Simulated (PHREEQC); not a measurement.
Part of a PHREEQC output (ion-association model, wateq4f.dat) (species under 1e-09 mol/kgw left out):

```
Initial solution 1.

-----------------------------Solution composition------------------------------

	Elements           Molality       Moles

	C(4)              4.700e-05   4.700e-05
	F                 3.200e-03   3.200e-03
	S(6)              6.700e-01   6.700e-01
	Se(6)             7.300e-03   7.300e-03
	Tma               3.200e-03   3.200e-03

----------------------------Description of solution----------------------------

                                       pH  =   0.288      Charge balance
                                       pe  =   4.000
                        Activity of water  =   0.977
                 Ionic strength (mol/kgw)  =   7.208e-01
                       Mass of water (kg)  =   1.000e+00
                 Total alkalinity (eq/kg)  =  -1.355e+00
                       Total CO2 (mol/kg)  =   4.700e-05
                       Temperature (°C)  =  60.00
                  Electrical balance (eq)  =   4.052e-13
 Percent error, 100*(Cat-|An|)/(Cat+|An|)  =   0.00
                               Iterations  =  11
                                  Total H  = 1.123670e+02
                                  Total O  = 5.821551e+01

----------------------------Distribution of species----------------------------

                                               Log       Log       Log    mole V
   Species          Molality    Activity  Molality  Activity     Gamma  cm³/mol

   H+              6.959e-01   5.154e-01    -0.157    -0.288    -0.130      0.00
   H2O             5.551e+01   9.765e-01     1.744    -0.010     0.000     18.32
C(4)          4.700e-05
   CO2             4.700e-05   5.549e-05    -4.328    -4.256     0.072     (0)
F             3.200e-03
   HF              3.179e-03   3.753e-03    -2.498    -2.426     0.072     (0)
   H2F2            8.127e-06   9.594e-06    -5.090    -5.018     0.072     (0)
   F-              4.239e-06   2.482e-06    -5.373    -5.605    -0.232     (0)
   HF2-            6.993e-08   4.095e-08    -7.155    -7.388    -0.232     (0)
S(6)          6.700e-01
   HSO4-           6.485e-01   4.059e-01    -0.188    -0.392    -0.203     (0)
   SO4-2           2.146e-02   3.440e-03    -1.668    -2.463    -0.795     (0)
Se(6)         7.300e-03
   HSeO4-          6.990e-03   5.150e-03    -2.156    -2.288    -0.133     (0)
   SeO4-2          3.105e-04   9.153e-05    -3.508    -4.038    -0.530     (0)
Tma           3.200e-03
   Tma+            3.200e-03   1.942e-03    -2.495    -2.712    -0.217     (0)

------------------------------Saturation indices-------------------------------

  Phase               SI** log IAP   log K(333 K,   1 atm)

  CO2(g)           -2.47     -4.26   -1.78  CO2
  H2(g)            -8.58    -11.86   -3.29  H2
  H2O(g)           -0.71     -0.01    0.70  H2O
  O2(g)           -55.51    -58.57   -3.06  O2

**For a gas, SI = log10(fugacity). Fugacity = pressure * phi / 1 atm.
  For ideal gases, phi = 1.
```

Question: What share of the Se does its main species hold, and what mean charge does dissolved Se carry?

Answer: HSeO4- holds 96 % of the Se; over all its species the charge per Se is -1.04.

Precipitation was switched off in this run. Ionic strength above about 0.7 mol/kgw puts this run outside the model's range. (CH3)4N+ isn't in the database: it is added as a free cation with an ion size of 4 Å. Away from 25 °C the constants follow the database's enthalpies or fits; those with neither stay at their 25 °C values. Rows of some solids may be left out of the saturation table. The pe isn't typed and stays at its default of 4, so the indices of metals, sulfur and redox gases mean little. Solids whose constants lack an enthalpy keep their 25 °C log K in the table.
